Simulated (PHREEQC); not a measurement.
Make-up at 25 °C: 0.0099 mol BaCl2, 0.00014 mol Na2SO4 and 0.02 mol NaCl per kg of water. Closed to the air; pH follows from the charge balance.

Computed with PHREEQC (ion-association model, wateq4f.dat).

Each row changes one thing in this solution. This is a speciation only: nothing precipitates in the calculation.

```
case                                             pH  ionic strength (mol/kgw)  SI of Halite (NaCl)
--------------------------------------------  -----  ------------------------  -------------------
as made                                        6.99                    0.0498                -4.85
diluted 5-fold with water                      7.00                   0.00999                -6.16
BaCl2 left out                                 7.00                    0.0204                -5.10
temperature from 25 to 65 °C                   6.45                    0.0498                -4.94
Na2SO4 replaced by Na2S at the same molality  10.05                    0.0500                -4.85
Na2SO4 left out                                6.99                    0.0497                -4.86
NaCl from 0.02 to 0.1 mol/kgw                  6.98                     0.130                -3.75
BaCl2 replaced by FeCl3 at the same molality   2.38                    0.0680                -4.79
```

Some of these states are supersaturated (in Barite, Hematite (slow to form), Goethite (slow to form), for instance). Away from 25 °C the constants follow the database's enthalpies or fits; those with neither stay at their 25 °C values. The polysulfide entries of wateq4f.dat were taken out for this run.
